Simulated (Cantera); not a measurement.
An isothermal, constant-pressure homogeneous reactor starts with C2H6 : O2 : N2 = 0.0079 : 0.0087 : 1 (molar parts), at 1175 K and 73000 Pa.

Detailed kinetics in Cantera: GRI-Mech 3.0 (53 species, 325 reactions).

One state of this run: x C2H6 = 0.00674; x O2 = 0.00836; x C2H2 = 1.74e-6; x NO = 2.36e-12; x C2H4 = 0.000933. x: mole fraction; the columns are a selection and need not sum to one.

Q: Which value of t (s) does it belong to?
A) 4.44e-5
B) 6.75
C) 0.00390
D) 0.0173

A: C, 0.00390
